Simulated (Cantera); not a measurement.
Cantera run:

```python
import numpy as np
import cantera as ct

gas_names = """
    H N H2O2
""".split()
cond_names = """
    Cr2O3(s) Cr2O3(L) CrN(s)
""".split()


def load(file, names, dense=False):
    # The tables refer to 1 bar. Condensed volumes are neglected.
    table = {s.name: s for s in ct.Species.list_from_file(file)}
    out = []
    for n in names:
        d = dict(table[n].input_data)
        d["thermo"] = dict(d["thermo"], **{"reference-pressure": 1e5})
        if dense:
            d["equation-of-state"] = {"model": "constant-volume", "density": "1e6 g/cm^3"}
        out.append(ct.Species.from_dict(d))
    return out


species = {s.name: s for s in load("nasa_gas.yaml", gas_names) + load("nasa_condensed.yaml", cond_names)}
# Each term lists the table entries of one substance; the one whose range holds T is used.
reactions = {
    '6 H(g) + 4 N(g) + 2 Cr2O3 = 4 CrN + 3 H2O2(g)':
        [(-6, ['H']), (-4, ['N']), (-2, ['Cr2O3(s)', 'Cr2O3(L)']), (4, ['CrN(s)']), (3, ['H2O2'])],
}


def pick(names, T):
    return next(species[n] for n in names if species[n].thermo.min_temp <= T <= species[n].thermo.max_temp)


results = []
for label, terms in reactions.items():
    print(label)
    print("     T/K   dH/kJ  dS/(J/K)   dG/kJ   log10 K")
    for T in [575, 675, 775, 875, 975, 1075, 1175]:
        used = [(nu, pick(names, T)) for nu, names in terms]
        dH = sum(nu * s.thermo.h(T) for nu, s in used) / 1e6
        dS = sum(nu * s.thermo.s(T) for nu, s in used) / 1e3
        dG = dH - T * dS / 1e3
        logK = -dG * 1e6 / (ct.gas_constant * T * np.log(10))
        results.append((label, T, dH, dS, dG, logK, [s.name for _, s in used]))
        print(f"{T:8g} {dH:8.1f} {dS:8.1f} {dG:8.1f} {logK:8.2f}")
```

It prints:

```
6 H(g) + 4 N(g) + 2 Cr2O3 = 4 CrN + 3 H2O2(g)
     T/K   dH/kJ  dS/(J/K)   dG/kJ   log10 K
     575  -1834.0   -674.7  -1446.0   131.36
     675  -1842.4   -688.2  -1377.9   106.62
     775  -1850.3   -699.2  -1308.5    88.19
     875  -1857.6   -708.0  -1238.1    73.91
     975  -1864.3   -715.3  -1166.9    62.52
    1075  -1870.4   -721.2  -1095.1    53.21
    1175  -1876.0   -726.2  -1022.7    45.46
```

Cantera with NASA thermochemical tables; ideal gases at 1 bar, condensed phases pure. Condensed species are held in their standard states even where they would react or evaporate.
